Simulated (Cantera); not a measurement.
A perfectly stirred reactor is fed with C2H6 : O2 : N2 = 0.015 : 0.0086 : 1 (molar parts), at 101000 Pa; it is held at 950 K, and followed from long to short residence time.

Model: GRI-Mech 3.0 (53 species, 325 reactions), integrated in Cantera. GRI-Mech 3.0 stops at C3 and has no aromatics, soot or wall deposition, so with more carbon than oxygen in the feed, carbon stays in small species such as C2H2 where larger ones or solid carbon would form.

Task: Predict: x(C2H6) at τ = 20.0 s; x(O2) at τ = 20.0 s; x(H) at τ = 20.0 s; x(H2O2) at τ = 20.0 s; x(C2H6) at τ = 50.0 ms; x(O2) at τ = 50.0 ms; x(H2O2) at τ = 50.0 ms.

Result: 
```json
{
  "x(C2H6) at τ = 20.0 s": "0.00161",
  "x(O2) at τ = 20.0 s": "0.000181",
  "x(H) at τ = 20.0 s": "4.25e-8",
  "x(H2O2) at τ = 20.0 s": "5.05e-7",
  "x(C2H6) at τ = 50.0 ms": "0.0147",
  "x(O2) at τ = 50.0 ms": "0.00840",
  "x(H2O2) at τ = 50.0 ms": "4.40e-9"
}
```
